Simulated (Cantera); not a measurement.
Cantera run, input and output.

```python
import numpy as np
import cantera as ct

gas = ct.Solution("gri30.yaml")
gas.TPX = 1800, 100000, {'C3H8': 1, 'O2': 16.1, 'N2': 60.6, 'CO2': 7}
reactor = ct.IdealGasReactor(gas, energy="on", clone=False)
net = ct.ReactorNet([reactor])
net.rtol, net.atol = 1e-08, 1e-16
show = ['C3H8', 'O2', 'C2H2', 'CH2O', 'H2O2', 'OH']
times = np.geomspace(2e-06, 0.5, 14)

steps = ct.SolutionArray(gas, extra=["t"])
rows = []
print(f"{'t/s':>10s}{'T/K':>9s}{'P/Pa':>11s}" + "".join(f"{s:>11s}" for s in show))
for t in times:
    while net.time < t:
        t_next = net.step()
        steps.append(gas.state, t=t_next)
    rows.append([np.interp(t, steps.t, y) for y in (steps.T, steps.P, *steps(*show).X.T)])
    print(f"{t:10.3e}{rows[-1][0]:9.1f}{rows[-1][1]:11.4g}" + "".join(f"{x:11.3e}" for x in rows[-1][2:]))
rate = np.gradient(steps.T, steps.t)
print("integrator steps:", len(steps.t))
if steps.T.max() > steps.T[0] + 200:
    print(f"time of steepest temperature rise: {steps.t[rate.argmax()]:.4e} s")
gas.TPX = 1800, 100000, {'C3H8': 1, 'O2': 16.1, 'N2': 60.6, 'CO2': 7}
gas.equilibrate("UV")
print(f"equilibrium (UV): T = {gas.T:.1f} K  " + "  ".join(f"{s} {gas[s].X[0]:.3e}" for s in show))
```

Result:

```
       t/s      T/K       P/Pa       C3H8         O2       C2H2       CH2O       H2O2         OH
 2.000e-06   1783.6  9.936e+04  9.708e-03  1.890e-01  3.932e-06  1.144e-04  1.073e-06  2.422e-04
 5.203e-06   1783.8      1e+05  5.356e-03  1.848e-01  1.000e-04  1.125e-03  2.901e-06  6.785e-04
 1.354e-05   2086.0  1.201e+05  1.243e-08  1.445e-01  1.753e-04  1.843e-04  3.704e-07  6.976e-03
 3.521e-05   2157.4  1.243e+05  7.810e-37  1.314e-01  3.018e-15  1.140e-11  1.201e-07  9.439e-03
 9.161e-05   2230.8  1.279e+05  1.059e-49  1.301e-01  5.532e-21  7.479e-12  9.981e-08  9.379e-03
 2.383e-04   2334.6   1.33e+05  3.145e-52  1.297e-01  6.763e-23  4.075e-12  8.252e-08  8.325e-03
 6.200e-04   2420.2  1.372e+05  1.947e-53  1.291e-01  3.511e-23  2.060e-12  9.779e-08  6.835e-03
 1.613e-03   2439.0  1.381e+05 -8.884e-54  1.286e-01  2.620e-23  1.711e-12  1.103e-07  6.363e-03
 4.196e-03   2436.4  1.379e+05  9.762e-54  1.278e-01  2.458e-23  1.668e-12  1.095e-07  6.294e-03
 1.092e-02   2430.3  1.376e+05  8.098e-54  1.262e-01  2.161e-23  1.587e-12  1.074e-07  6.157e-03
 2.840e-02   2421.0   1.37e+05  6.073e-54  1.238e-01  1.772e-23  1.471e-12  1.043e-07  5.956e-03
 7.388e-02   2415.2  1.366e+05  5.049e-54  1.223e-01  1.559e-23  1.402e-12  1.024e-07  5.831e-03
 1.922e-01   2414.5  1.366e+05  4.949e-54  1.221e-01  1.538e-23  1.395e-12  1.021e-07  5.818e-03
 5.000e-01   2414.5  1.366e+05  4.949e-54  1.221e-01  1.538e-23  1.395e-12  1.021e-07  5.818e-03
integrator steps: 1477
time of steepest temperature rise: 1.1815e-05 s
equilibrium (UV): T = 2414.5 K  C3H8 1.051e-53  O2 1.221e-01  C2H2 1.801e-23  CH2O 1.395e-12  H2O2 1.021e-07  OH 5.818e-03
```

Model: GRI-Mech 3.0 (53 species, 325 reactions), integrated in Cantera. GRI-Mech 3.0 was tuned for natural gas; its chemistry of propane as a main component is partial and can be far from experiment.
